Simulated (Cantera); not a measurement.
Predominance diagram of Cu at 700 K against the partial pressures of O2 and H2O (log10, bar). Source: NASA polynomial tables (part measured, part estimated), evaluated in Cantera. Candidates: Cu(s), CuO(s), Cu(OH)2(s), Cu2O(s). Only these pure phases compete in this equilibrium. 

```
log p(H2O) \ log p(O2)
        columns: -29, -27.6, -26.2, -24.9, -23.5, -22.1, -20.7, -19.3, -18, -16.6, -15.2, -13.8, -12.4, -11, -9.7, -8.3, -6.9, -5.5, -4.1, -2.8, -1.4, 0
      0  A A A A A A A A A B B B B B C C C C C C C C
   -1.7  A A A A A A A A A B B B B B C C C C C C C C
   -3.5  A A A A A A A A A B B B B B C C C C C C C C
   -5.2  A A A A A A A A A B B B B B C C C C C C C C
   -6.9  A A A A A A A A A B B B B B C C C C C C C C
   -8.6  A A A A A A A A A B B B B B C C C C C C C C
  -10.4  A A A A A A A A A B B B B B C C C C C C C C
  -12.1  A A A A A A A A A B B B B B C C C C C C C C
  -13.8  A A A A A A A A A B B B B B C C C C C C C C
  -15.5  A A A A A A A A A B B B B B C C C C C C C C
  -17.3  A A A A A A A A A B B B B B C C C C C C C C
    -19  A A A A A A A A A B B B B B C C C C C C C C
```

A: Cu(s); B: Cu2O(s); C: CuO(s).
